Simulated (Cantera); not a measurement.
Cantera with NASA thermochemical tables; ideal gases at 1 bar, condensed phases pure. Values are per mole of reaction as written; species without (g) are pure solids or liquids, kept so even where they would boil at 1 bar. ZrN: taken at fixed stoichiometry.

4 ZrN + ZrO2(g) → 5 Zr + 2 N2O(g), with ΔH° = 1910.4 kJ and ΔS° = 204.9 J/K at 300 K.

How far is the shortcut ΔG° ≈ ΔH°(300 K) − T·ΔS°(300 K) from the full temperature-dependent value at 2625, 2675, 2725, 2775, 2825, 2875 K?


| T (K) | shortcut (kJ) | full (kJ) | difference (kJ) | difference in log10 K | condensed phases |
|---|---|---|---|---|---|
| 2625 | 1372.5 | 1357.2 | 15.3 | -0.31 | ZrN(s), Zr(l) |
| 2675 | 1362.3 | 1344.4 | 17.9 | -0.35 | ZrN(s), Zr(l) |
| 2725 | 1352.0 | 1331.6 | 20.4 | -0.39 | ZrN(s), Zr(l) |
| 2775 | 1341.8 | 1318.8 | 23.0 | -0.43 | ZrN(s), Zr(l) |
| 2825 | 1331.5 | 1306.0 | 25.5 | -0.47 | ZrN(s), Zr(l) |
| 2875 | 1321.3 | 1293.2 | 28.1 | -0.51 | ZrN(s), Zr(l) |
The shortcut ignores heat capacities and the phase changes listed.
